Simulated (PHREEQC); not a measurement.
PHREEQC input (Pitzer model, pitzer.dat):

```
SOLUTION 1
  temp 65
  units mol/kgw
  pH 7 charge
  Cl 1.67
  K 0.37
END
```

Output (species under 1e-08 mol/kgw left out):

```
Initial solution 1.

-----------------------------Solution composition------------------------------

	Elements           Molality       Moles

	Cl                1.670e+00   1.670e+00
	K                 3.700e-01   3.700e-01

----------------------------Description of solution----------------------------

                                       pH  =  -0.168      Charge balance
                                       pe  =   4.000
    Specific Conductance (µS/cm,  65°C)  = 671374
                        Density (g/cm³)  =   1.01768
                               Volume (L)  =   1.05631
                        Activity of water  =   0.938
                 Ionic strength (mol/kgw)  =   1.670e+00
                       Mass of water (kg)  =   1.000e+00
                 Total alkalinity (eq/kg)  =  -1.300e+00
                       Temperature (°C)  =  65.00
                  Electrical balance (eq)  =  -2.258e-14
 Percent error, 100*(Cat-|An|)/(Cat+|An|)  =  -0.00
                               Iterations  =  15
                         Gamma iterations  =   4
                      Osmotic coefficient  =   1.06235
                         Density of water  =   0.98054
                                  Total H  = 1.123124e+02
                                  Total O  = 5.550622e+01

----------------------------Distribution of species----------------------------

                                                    MacInnes  MacInnes
                                MacInnes       Log       Log       Log    mole V
   Species          Molality    Activity  Molality  Activity     Gamma  cm³/mol

   H+              1.300e+00   1.471e+00     0.114     0.168     0.054      0.00
   H2O             5.551e+01   9.381e-01     1.744    -0.028     0.000     18.37
Cl            1.670e+00
   Cl-             1.670e+00   9.713e-01     0.223    -0.013    -0.235     19.42
K             3.700e-01
   K+              3.700e-01   2.845e-01    -0.432    -0.546    -0.114     10.90

------------------------------Saturation indices-------------------------------

  Phase               SI** log IAP   log K(338 K,   1 atm)

  H2O(g)           -0.64     -0.03    0.61  H2O
  Sylvite          -1.76     -0.56    1.20  KCl

**For a gas, SI = log10(fugacity). Fugacity = pressure * phi / 1 atm.
  For ideal gases, phi = 1.
```

No solid was allowed to form. In brines, pH and single-ion activities rest on the MacInnes convention. At this temperature some constants are extrapolated from 25 °C, and those without enthalpy data are left unchanged. Rows of some solids may be left out of the saturation table. The pe isn't typed and stays at its default of 4, so the indices of metals, sulfur and redox gases mean little. Solids whose constants lack an enthalpy keep their 25 °C log K in the table.
